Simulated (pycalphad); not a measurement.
CALPHAD calculation (pycalphad, COST 507 light-alloy database (1999)), 1 atm. No gas phase is included, though pure Mn would boil below 2600 K. The data set is of 1999 and partly superseded. Not assessed as a whole: an extrapolation from subsystems, which can miss ternary compounds. Diffusion is slow at the low end, where real alloys seldom reach equilibrium.

Molar enthalpy of Ti-0.26Mn-0.55Si (at.%) in equilibrium (SER reference):

| T (K) | H (kJ/mol) | phases |
|---|---|---|
| 2600 | 99.38 | LIQUID |
| 2450 | 92.46 | LIQUID |
| 2300 | 85.53 | LIQUID |
| 2150 | 78.60 | LIQUID |
| 2075 | 75.13 | LIQUID |
| 2000 | 71.67 | LIQUID |
| 1850 | 51.42 | BCC_A2 |
| 1775 | 48.73 | BCC_A2 |
| 1700 | 46.12 | BCC_A2 |
| 1550 | 41.12 | BCC_A2 |
| 1400 | 36.36 | BCC_A2 |
| 1250 | 31.81 | BCC_A2 |
| 1100 | 23.18 | HCP_A3 + BCC_A2 + SITI3 |
| 950 | 17.99 | HCP_A3 + SITI3 |
| 800 | 13.24 | HCP_A3 + SITI3 |
| 650 | 8.63 | HCP_A3 + SITI3 + ALPHA_TIMN |
| 500 | 4.28 | HCP_A3 + SITI3 + ALPHA_TIMN |

Cooling from 2000 K to 1850 K, across the freezing range, releases 20.3 kJ/mol, or 424 J/g. The slope is 46 J/(mol K) in the liquid and 36 J/(mol K) just below the solidus, where it includes any heat of precipitation. Liquidus 1928 K, solidus 1859 K. Changes were sought between steps of 75 K, so a narrower field can be missed.

Database names, with the compositions (at.%) that they take in these runs: SITI3: Ti 75 Si 25; ALPHA_TIMN: Ti 50 Mn 50. BCC_A2 is bcc; HCP_A3 is hcp.
